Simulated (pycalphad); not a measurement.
An equivalent pycalphad script:

```python
from pycalphad import Database, equilibrium, calculate, variables as v
import numpy as np
db = Database('COST507.tdb')
comps = ['AL', 'N', 'VA']
phases = ['ALN', 'FCC_A1', 'GAS', 'LIQUID']
eq = equilibrium(db, comps, phases, {v.X('N'): 0.3375, v.T: np.arange(2900, 499, -40), v.P: 101325, v.N: 1}, output=['HM', 'SM'])
```

Computed with pycalphad from the COST 507 light-alloy database (1999), at 1 atm. These are 1990s assessments: newer ones move some temperatures and phases. Phase fractions are per mole of atoms. Diffusion is slow at the low end, where real alloys seldom reach equilibrium.

Results at three of the temperatures:

```
T = 2740.00 K, P = 101325 Pa, N = 1 mol of atoms
G = -248131 J/mol, H = 241243 J/mol, S = 178.60 J/(mol K)  (SER reference)
chemical potentials (J/mol): Al -203251, N -336227
phase             fraction      x(Al)       x(N)
GAS                 0.9182     0.6326     0.3674
LIQUID              0.0818     0.9989     0.0011
```

```
T = 2340.00 K, P = 101325 Pa, N = 1 mol of atoms
G = -216097 J/mol, H = -50547 J/mol, S = 70.75 J/(mol K)  (SER reference)
chemical potentials (J/mol): Al -161977, N -322334
phase             fraction      x(Al)       x(N)
ALN                 0.6741     0.5000     0.5000
LIQUID              0.3259     0.9986     0.0014
```

```
T = 820.00 K, P = 101325 Pa, N = 1 mol of atoms
G = -126994 J/mol, H = -95293 J/mol, S = 38.66 J/(mol K)  (SER reference)
chemical potentials (J/mol): Al -31281, N -314875
phase             fraction      x(Al)       x(N)
ALN                 0.6750     0.5000     0.5000
FCC_A1              0.3250     1.0000      1e-14
```

Changes of the phase set, refined by bisection:

```
T (K)   phases above  phases below
------  ------------  ------------
2746.0           gas  gas + liquid
2707.8  gas + liquid  ALN + liquid
933.3   ALN + liquid     ALN + fcc
```

Database names, with the compositions (at.%) that they take in these runs: ALN: Al 50 N 50. FCC_A1 is fcc.
